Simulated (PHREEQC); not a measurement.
PHREEQC input (ion-association model, wateq4f.dat):

```
SOLUTION 1
  temp 70
  units mmol/kgw
  pH 7 charge
  As(5) 48
  Na 96
  C(4) 1 CO2(g) -3.4
END
```

Output (species under 1e-10 mol/kgw left out):

```
Initial solution 1.

-----------------------------Solution composition------------------------------

	Elements           Molality       Moles

	As(5)             4.800e-02   4.800e-02
	C(4)              8.461e-04   8.461e-04  Equilibrium with CO2(g)
	Na                9.600e-02   9.600e-02

----------------------------Description of solution----------------------------

                                       pH  =   8.277      Charge balance
                                       pe  =   4.000
                        Activity of water  =   0.998
                 Ionic strength (mol/kgw)  =   1.431e-01
                       Mass of water (kg)  =   1.000e+00
                 Total alkalinity (eq/kg)  =   4.800e-02
                       Total CO2 (mol/kg)  =   8.461e-04
                       Temperature (°C)  =  70.00
                  Electrical balance (eq)  =  -2.728e-13
 Percent error, 100*(Cat-|An|)/(Cat+|An|)  =  -0.00
                               Iterations  =   6
                                  Total H  = 1.110622e+02
                                  Total O  = 5.570079e+01

----------------------------Distribution of species----------------------------

                                               Log       Log       Log    mole V
   Species          Molality    Activity  Molality  Activity     Gamma  cm³/mol

   OH-             4.074e-05   2.910e-05    -4.390    -4.536    -0.146     (0)
   H+              6.628e-09   5.283e-09    -8.179    -8.277    -0.098      0.00
   H2O             5.551e+01   9.975e-01     1.744    -0.001     0.000     18.43
As(5)         4.800e-02
   HAsO4-2         4.654e-02   1.416e-02    -1.332    -1.849    -0.517     (0)
   H2AsO4-         1.228e-03   9.118e-04    -2.911    -3.040    -0.129     (0)
   AsO4-3          2.287e-04   1.571e-05    -3.641    -4.804    -1.163     (0)
   H3AsO4          1.352e-09   1.397e-09    -8.869    -8.855     0.014     (0)
C(4)          8.461e-04
   HCO3-           7.024e-04   5.265e-04    -3.153    -3.279    -0.125     (0)
   NaCO3-          9.432e-05   7.070e-05    -4.025    -4.151    -0.125     (0)
   CO3-2           2.350e-05   7.421e-06    -4.629    -5.130    -0.501     (0)
   NaHCO3          2.040e-05   2.109e-05    -4.690    -4.676     0.014     (0)
   CO2             5.490e-06   5.674e-06    -5.260    -5.246     0.014     (0)
Na            9.600e-02
   Na+             9.589e-02   7.121e-02    -1.018    -1.147    -0.129     (0)
   NaCO3-          9.432e-05   7.070e-05    -4.025    -4.151    -0.125     (0)
   NaHCO3          2.040e-05   2.109e-05    -4.690    -4.676     0.014     (0)

------------------------------Saturation indices-------------------------------

  Phase               SI** log IAP   log K(343 K,   1 atm)

  As2O5(cr)       -25.21    -17.71    7.50  As2O5
  CO2(g)           -3.40     -5.25   -1.85  CO2
  H2(g)           -24.55    -27.87   -3.32  H2
  H2O(g)           -0.50     -0.00    0.50  H2O
  Nahcolite        -4.24     -4.43   -0.19  NaHCO3
  Natron           -7.64     -7.44    0.20  Na2CO3:10H2O
  O2(g)           -20.93    -24.02   -3.09  O2
  Thermonatrite    -7.28     -7.43   -0.14  Na2CO3:H2O
  Trona            -9.33    -11.85   -2.53  NaHCO3:Na2CO3:2H2O

**For a gas, SI = log10(fugacity). Fugacity = pressure * phi / 1 atm.
  For ideal gases, phi = 1.
```

This is a speciation only: nothing precipitates in the calculation. Away from 25 °C the constants follow the database's enthalpies or fits; those with neither stay at their 25 °C values. Rows of some solids may be left out of the saturation table. The pe isn't typed and stays at its default of 4, so the indices of metals, sulfur and redox gases mean little. Solids whose constants lack an enthalpy keep their 25 °C log K in the table.
